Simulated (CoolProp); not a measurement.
A single-stage vapour-compression cycle with CHF3 (R23): evaporating at 219.15 K (dew point), condensing at 266.15 K (bubble point), superheat 2 K, subcooling 5 K, compressor efficiency 0.85, no pressure losses. Each further row changes one setting.

Model: reference Helmholtz-energy equation of state, Penoncello 2003, in CoolProp.

| case | cooling COP | pressure ratio | discharge temperature (K) | refrigerating effect (kJ/kg) | volumetric capacity (kJ/m³) |
|---|---|---|---|---|---|
| as stated | 3.05 | 5.07 | 310.1 | 156 | 2680 |
| evaporating temperature 224.15 K | 3.58 | 4.12 | 304.2 | 158 | 3300 |
| condensing temperature 261.15 K | 3.55 | 4.39 | 301.3 | 164 | 2810 |
| subcooling 10 K | 3.20 | 5.07 | 310.1 | 164 | 2810 |
| superheat 12 K | 3.01 | 5.07 | 322.4 | 164 | 2640 |
| compressor efficiency 0.75 | 2.69 | 5.07 | 317.5 | 156 | 2680 |
